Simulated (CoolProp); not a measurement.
The numbers come from the reference Helmholtz-energy equation of state, Akasaka 2012 in CoolProp.

### Question
For CF3OCH3 (HFE-143m), give the phase and the cv (kJ/(kg K)), speed of sound (m/s), isothermal compressibility (1/MPa), expansivity (1/kK) at 47.05 °C and 155 kPa; 47.05 °C and 654 kPa.

### Answer
- 47.05 °C and 155 kPa: gas; cv 0.882, speed of sound 167, isothermal compressibility 6.65, expansivity 3.47
- 47.05 °C and 654 kPa: gas; cv 0.926, speed of sound 152, isothermal compressibility 1.79, expansivity 5.10
